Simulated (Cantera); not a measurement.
**Reactions in the system Cs-H-O**

Cantera with NASA thermochemical tables; ideal gases at 1 bar, condensed phases pure. Values are per mole of reaction as written; species without (g) are pure solids or liquids, kept so even where they would boil at 1 bar.

2 CsOH = 2 Cs(g) + H₂O₂(g)

| T (K) | ΔH° (kJ) | ΔS° (J/K) | ΔG° (kJ) | log10 K | condensed phases |
|---|---|---|---|---|---|
| 300 | 850.0 | 387.9 | 733.7 | -127.74 | CsOH(s) |
| 648 | 803.2 | 291.7 | 614.2 | -49.51 | CsOH(l) |
| 748 | 796.7 | 282.3 | 585.5 | -40.89 | CsOH(l) |
| 848 | 790.4 | 274.4 | 557.7 | -34.35 | CsOH(l) |
| 948 | 784.2 | 267.5 | 530.6 | -29.24 | CsOH(l) |
| 1048 | 778.3 | 261.6 | 504.2 | -25.13 | CsOH(l) |
| 1148 | 772.5 | 256.3 | 478.3 | -21.76 | CsOH(l) |
| 1248 | 766.9 | 251.6 | 452.9 | -18.95 | CsOH(l) |

2 CsOH = H₂O₂(g) + 2 Cs

| T (K) | ΔH° (kJ) | ΔS° (J/K) | ΔG° (kJ) | log10 K | condensed phases |
|---|---|---|---|---|---|
| 300 | 697.1 | 207.3 | 634.9 | -110.54 | CsOH(s), Cs(s) |
| 648 | 661.7 | 141.4 | 570.1 | -45.95 | CsOH(l), Cs(l) |
| 748 | 656.9 | 134.5 | 556.3 | -38.85 | CsOH(l), Cs(l) |
| 848 | 652.2 | 128.6 | 543.2 | -33.46 | CsOH(l), Cs(l) |
| 948 | 647.8 | 123.7 | 530.6 | -29.23 | CsOH(l), Cs(l) |
| 1048 | 643.7 | 119.6 | 518.4 | -25.84 | CsOH(l), Cs(l) |
| 1148 | 640.0 | 116.2 | 506.6 | -23.05 | CsOH(l), Cs(l) |
| 1248 | 636.8 | 113.5 | 495.1 | -20.72 | CsOH(l), Cs(l) |
